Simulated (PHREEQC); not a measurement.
**Metal-bearing waste water: an equilibrium model**

Consider water at 65 °C with 0.14 mol/kgw Pb(NO3)2, 0.00033 mol/kgw MgSO4, 0.0026 mol/kgw NaCl and 0.0044 mol/kgw CO2. Closed to the air; pH follows from the charge balance.

Equilibrium calculation in PHREEQC: ion-association model, phreeqc.dat.

Task: Give the saturation index SI = log(IAP/K) of Pb(OH)2 (Pb(OH)2), Anglesite (PbSO4), before anything precipitates. Which could form?

Result: Pb(OH)2 -1.28; Anglesite +1.25. Supersaturated: Anglesite. (pH 3.67.)

Constants without temperature data keep their 25 °C values here.
